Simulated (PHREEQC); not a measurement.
Model water analysis in mg/L, 20 °C, pH 6.72, pe -0.2: Na 1.08; K 0.0492; Ca 1.08; Mg 0.259; Cl 1.02; S(6) as SO4 2.79; Alkalinity as HCO3 2.04; Ba 0.0176; F 0.0031; Si as SiO2 0.0328; Fe(2) 0.0249.

Valence states are taken as typed.

All values are PHREEQC results (ion-association model, wateq4f.dat), not measurements.

Each row changes one thing in this solution. Precipitation was switched off in this run.

```tsv
case	CO2 (mol/kgw)	MgSO4 (mol/kgw)	CaHCO3+ (mol/kgw)	CO3-2 (mol/kgw)	NaSO4- (mol/kgw)	FeSO4 (mol/kgw)	SI of Barite (BaSO4)	SI of Quartz (SiO2)
as made	1.52e-5	5.54e-8	9.90e-9	7.77e-9	6.18e-9	1.82e-9	-1.44	-2.21
pH from 6.72 to 7.22 at the same alkalinity	4.76e-6	5.54e-8	9.83e-9	2.44e-8	6.18e-9	1.82e-9	-1.44	-2.21
K from 0.0492 to 0.0984 mg/L	1.52e-5	5.54e-8	9.90e-9	7.77e-9	6.17e-9	1.82e-9	-1.44	-2.21
Na from 1.08 to 0.54 mg/L	1.52e-5	5.57e-8	9.92e-9	7.76e-9	3.09e-9	1.83e-9	-1.44	-2.21
temperature from 20 to 10 °C at the same typed pH	1.83e-5	4.23e-8	7.87e-9	6.00e-9	5.78e-9	1.51e-9	-1.25	-2.05
```

Constants without temperature data keep their 25 °C values here. SiF6-2 is the database's only silicon fluoride. Fluoro complexes past AlF4- and FeF3 are missing from the database.
